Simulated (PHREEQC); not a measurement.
Synthetic water in mmol/kgw, 25 °C, pH 6.63:

```json
[
 {"constituent": "Na", "mmol/kgw": "210"},
 {"constituent": "K", "mmol/kgw": "9.99"},
 {"constituent": "Ca", "mmol/kgw": "9.69"},
 {"constituent": "Mg", "mmol/kgw": "12.9"},
 {"constituent": "Cl", "mmol/kgw": "245"},
 {"constituent": "S(6)", "mmol/kgw": "12.5"},
 {"constituent": "Alkalinity (meq/kgw)", "mmol/kgw": "0.0379"},
 {"constituent": "Sr", "mmol/kgw": "0.029"}
]
```

Valence states are taken as typed.

All values are PHREEQC results (Pitzer model, pitzer.dat), not measurements.

```csv
quantity,before,after
HCO3- (mol/kgw),3.81e-5,3.80e-5
CO2 (mol/kgw),1.40e-5,1.25e-5
HSO4- (mol/kgw),6.28e-8,8.24e-8
CO3-2 (mol/kgw),3.26e-8,3.89e-8
MgOH+ (mol/kgw),2.56e-8,5.83e-8
MgCO3 (mol/kgw),1.67e-8,2.20e-8
SI of Gypsum (CaSO4:2H2O),-0.71,-0.72
SI of Celestite (SrSO4),-1.17,-1.13
```

Task: Which change was made?
A. temperature from 25 to 35 °C at the same typed pH
B. Mg from 12.9 to 25.8 mmol/kgw
C. Alkalinity from 0.0379 to 0.114 mmol/kgw

Result: A, temperature from 25 to 35 °C at the same typed pH

This is a speciation only: nothing precipitates in the calculation.
